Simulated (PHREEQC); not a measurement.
PHREEQC input (ion-association model, phreeqc.dat):

```
SOLUTION 1
  temp 25
  units mmol/kgw
  pH 2.41
  pe 11.7
  Na 8.31
  K 0.78
  Ca 2.9
  Mg 8
  Cl 10.2
  S(6) 42.9
  Cu(2) 0.0615
END
```

Output (species under 1e-08 mol/kgw left out):

```
Initial solution 1.

-----------------------------Solution composition------------------------------

	Elements           Molality       Moles

	Ca                2.900e-03   2.900e-03
	Cl                1.020e-02   1.020e-02
	Cu(2)             6.150e-05   6.150e-05
	K                 7.800e-04   7.800e-04
	Mg                8.000e-03   8.000e-03
	Na                8.310e-03   8.310e-03
	S(6)              4.290e-02   4.290e-02

----------------------------Description of solution----------------------------

                                       pH  =   2.410
                                       pe  =  11.700
    Specific Conductance (µS/cm,  25°C)  = 6585
                        Density (g/cm³)  =   1.00122
                               Volume (L)  =   1.00380
                        Activity of water  =   0.999
                 Ionic strength (mol/kgw)  =   8.723e-02
                       Mass of water (kg)  =   1.000e+00
                 Total alkalinity (eq/kg)  =  -1.050e-02
                       Temperature (°C)  =  25.00
                  Electrical balance (eq)  =  -5.449e-02
 Percent error, 100*(Cat-|An|)/(Cat+|An|)  = -53.35
                               Iterations  =   6
                                  Total H  = 1.110229e+02
                                  Total O  = 5.567782e+01

----------------------------Distribution of species----------------------------

                                               Log       Log       Log    mole V
   Species          Molality    Activity  Molality  Activity     Gamma  cm³/mol

   H+              4.682e-03   3.890e-03    -2.330    -2.410    -0.080      0.00
   H2O             5.551e+01   9.988e-01     1.744    -0.001     0.000     18.07
Ca            2.900e-03
   Ca+2            1.542e-03   6.262e-04    -2.812    -3.203    -0.391    -17.47
   CaSO4           1.315e-03   1.341e-03    -2.881    -2.872     0.009      7.50
   CaHSO4+         4.347e-05   3.430e-05    -4.362    -4.465    -0.103     (0)
Cl            1.020e-02
   Cl-             1.020e-02   7.919e-03    -1.991    -2.101    -0.110     18.32
   CuCl+           3.476e-07   2.708e-07    -6.459    -6.567    -0.109      0.92
Cu(2)         6.150e-05
   CuSO4           3.062e-05   3.124e-05    -4.514    -4.505     0.009     13.09
   Cu+2            3.053e-05   1.270e-05    -4.515    -4.896    -0.381    -25.99
   CuCl+           3.476e-07   2.708e-07    -6.459    -6.567    -0.109      0.92
K             7.800e-04
   K+              7.207e-04   5.580e-04    -3.142    -3.253    -0.111      9.22
   KSO4-           5.929e-05   4.722e-05    -4.227    -4.326    -0.099     34.35
Mg            8.000e-03
   MgSO4           4.306e-03   4.393e-03    -2.366    -2.357     0.009      5.84
   Mg+2            3.694e-03   1.556e-03    -2.433    -2.808    -0.375    -21.17
Na            8.310e-03
   Na+             7.839e-03   6.216e-03    -2.106    -2.207    -0.101     -1.12
   NaSO4-          4.711e-04   3.752e-04    -3.327    -3.426    -0.099     16.11
S(6)          4.290e-02
   SO4-2           3.090e-02   1.204e-02    -1.510    -1.919    -0.409     15.51
   HSO4-           5.774e-03   4.555e-03    -2.239    -2.341    -0.103     40.52
   MgSO4           4.306e-03   4.393e-03    -2.366    -2.357     0.009      5.84
   CaSO4           1.315e-03   1.341e-03    -2.881    -2.872     0.009      7.50
   NaSO4-          4.711e-04   3.752e-04    -3.327    -3.426    -0.099     16.11
   KSO4-           5.929e-05   4.722e-05    -4.227    -4.326    -0.099     34.35
   CaHSO4+         4.347e-05   3.430e-05    -4.362    -4.465    -0.103     (0)
   CuSO4           3.062e-05   3.124e-05    -4.514    -4.505     0.009     13.09

------------------------------Saturation indices-------------------------------

  Phase               SI** log IAP   log K(298 K,   1 atm)

  Gypsum           -0.54     -5.12   -4.58  CaSO4:2H2O
  H2(g)           -28.27    -31.37   -3.10  H2
  H2O(g)           -1.50     -0.00    1.50  H2O
  Halite           -5.88     -4.31    1.57  NaCl
  O2(g)           -26.75    -29.64   -2.89  O2
  Sylvite          -6.25     -5.35    0.90  KCl

**For a gas, SI = log10(fugacity). Fugacity = pressure * phi / 1 atm.
  For ideal gases, phi = 1.
```

Precipitation was switched off in this run. Rows of some solids may be left out of the saturation table.
